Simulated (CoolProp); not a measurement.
A single-stage vapour-compression cycle with the fluid: evaporating at 280.15 K (dew point), condensing at 306.15 K (bubble point), superheat 8 K, subcooling 5 K, compressor efficiency 0.85, no pressure losses. The same conditions are run with several fluids, on thermodynamics alone (safety and materials aside).

Values from CoolProp's reference Helmholtz-energy equation of state of each fluid (neopentane: Lemmon 2006; 1-butene: Lemmon 2005; R236FA: Pan 2012; c-C4F8 (RC318): Platzer 1990; sulfur hexafluoride: Guder 2009; R407C: Lemmon 2003). The equations of Platzer and Polt are older, rougher fits. Blends and air are pseudo-pure fits.

```
fluid                cooling COP  pressure ratio  discharge temperature (K)  refrigerating effect (kJ/kg)  volumetric capacity (kJ/m³)
-------------------  -----------  --------------  -------------------------  ----------------------------  ---------------------------
neopentane                  8.57            2.38                      310.4                           283                          819
1-butene                    8.58            2.27                      318.2                           344                         1410
R236FA                      8.47            2.47                      311.8                           136                         1300
c-C4F8 (RC318)              8.29            2.38                      306.5                          95.0                         1420
sulfur hexafluoride         6.85            1.88                      316.1                          61.5                         7380
R407C                       6.56            2.51                      331.6                           179                         4260
```
